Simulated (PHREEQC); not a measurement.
PHREEQC input (ion-association model, wateq4f.dat):

```
SOLUTION 1
  temp 25
  units mol/kgw
  pH 7 charge
  C(4) 0.0011
  K 0.1911
  N(-3) 0.054
  Cl 0.19
END
```

Output (species under 1e-08 mol/kgw left out):

```
Initial solution 1.

-----------------------------Solution composition------------------------------

	Elements           Molality       Moles

	C(4)              1.100e-03   1.100e-03
	Cl                1.900e-01   1.900e-01
	K                 1.911e-01   1.911e-01
	N(-3)             5.400e-02   5.400e-02

----------------------------Description of solution----------------------------

                                       pH  =  10.814      Charge balance
                                       pe  =   4.000
                        Activity of water  =   0.993
                 Ionic strength (mol/kgw)  =   1.939e-01
                       Mass of water (kg)  =   1.000e+00
                 Total alkalinity (eq/kg)  =   5.510e-02
                       Total CO2 (mol/kg)  =   1.100e-03
                       Temperature (°C)  =  25.00
                  Electrical balance (eq)  =   6.546e-13
 Percent error, 100*(Cat-|An|)/(Cat+|An|)  =   0.00
                               Iterations  =   8
                                  Total H  = 1.111774e+02
                                  Total O  = 5.551043e+01

----------------------------Distribution of species----------------------------

                                               Log       Log       Log    mole V
   Species          Molality    Activity  Molality  Activity     Gamma  cm³/mol

   OH-             9.118e-04   6.468e-04    -3.040    -3.189    -0.149     (0)
   H2O             5.551e+01   9.926e-01     1.744    -0.003     0.000     18.07
C(4)          1.100e-03
   CO3-2           9.674e-04   3.028e-04    -3.014    -3.519    -0.504     (0)
   HCO3-           1.326e-04   9.920e-05    -3.877    -4.003    -0.126     (0)
Cl            1.900e-01
   Cl-             1.900e-01   1.357e-01    -0.721    -0.867    -0.146     (0)
K             1.911e-01
   K+              1.911e-01   1.365e-01    -0.719    -0.865    -0.146     (0)
N(-3)         5.400e-02
   NH3             5.212e-02   5.212e-02    -1.283    -1.283     0.000     (0)
   NH4+            1.879e-03   1.405e-03    -2.726    -2.852    -0.126     (0)

------------------------------Saturation indices-------------------------------

  Phase               SI** log IAP   log K(298 K,   1 atm)

  CO2(g)           -6.99     -8.46   -1.47  CO2
  H2(g)           -29.63    -32.78   -3.15  H2
  H2O(g)           -1.51     -0.00    1.51  H2O
  NH3(g)           -3.05     -1.28    1.77  NH3
  O2(g)           -23.94    -26.83   -2.89  O2

**For a gas, SI = log10(fugacity). Fugacity = pressure * phi / 1 atm.
  For ideal gases, phi = 1.
```

This is a speciation only: nothing precipitates in the calculation. Species that the database lacks are ignored. Rows of some solids may be left out of the saturation table. The pe isn't typed and stays at its default of 4, so the indices of metals, sulfur and redox gases mean little.
